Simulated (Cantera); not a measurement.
**Silicon oxide and oxynitride deposition: Si2H6 + O3 + H2O**

Charge: 1 mol Si2H6, 0.48 mol O3, 0.63 mol H2O.

Method: chemical equilibrium by Gibbs-energy minimisation in Cantera with the NASA 1993 tables (ideal gas, pure condensed phases). Candidate condensed phases: H2O, Si, SiO2; 18 gas species. The feed counts by its element totals alone. Each liquid is taken as pure. Mutual solubility and eutectic melting of coexisting phases are not modelled. The tables hold silica as quartz up to 1696 K and as liquid above; real silica turns to tridymite and cristobalite and melts near 1996 K. Gases not in the tables: Si(OH)4. The numbers say what is thermodynamically allowed, not how fast it happens.

Map the stable condensed phases over T = 725, 825, 925, 1025, 1125, 1225, 1325, 1425, 1525, 1625, 1725, 1825, 1925, 2025 K and P in Pa = 5, 13, 36, 98, 260, 710, 1900, 5100, 14000, 37000, 100000.


```
T in K \ P in Pa
              5     13     36     98    260    710   1900   5100  14000  37000 100000
   2025       A      A      A      A      A      A      B      B      B      B      B
   1925       A      A      A      A      A      B      B      B      B      B      C
   1825       A      A      A      B      B      B      B      B      B      C      C
   1725       A      B      B      B      B      B      B      C      C      C      C
   1625       B      B      B      B      B      B      C      C      C      C      C
   1525       B      B      B      B      C      C      C      C      C      C      C
   1425       B      B      C      C      C      C      C      C      C      C      C
   1325       C      C      C      C      C      C      C      C      C      C      C
   1225       C      C      C      C      C      C      C      C      C      C      C
   1125       C      C      C      C      C      C      C      C      C      C      C
   1025       C      C      C      C      C      C      C      C      C      C      C
    925       C      C      C      C      C      C      C      C      C      C      C
    825       C      C      C      C      C      C      C      C      C      C      C
    725       C      C      C      C      C      C      C      C      C      C      C
```
A: gas only; B: SiO2; C: Si + SiO2.
